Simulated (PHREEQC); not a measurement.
Make-up at 25 °C: 0.0029 mol/kgw FeCl3, 3.2e-05 mol/kgw MgSO4, 0.000517 mol/kgw HCl and 0.0062 mol/kgw Na2SO4. Closed to the air; pH follows from the charge balance.

The numbers come from PHREEQC with the ion-association model, phreeqc.dat.

**Question.** Give the saturation index SI = log(IAP/K) of Fe(OH)3(a) (Fe(OH)3), Halite (NaCl), before anything precipitates. Which could form?

**Answer.** Fe(OH)3(a) -0.21; Halite -5.65. All of them are undersaturated. (pH 2.96.)

A positive SI says that a solid can form, not how fast.
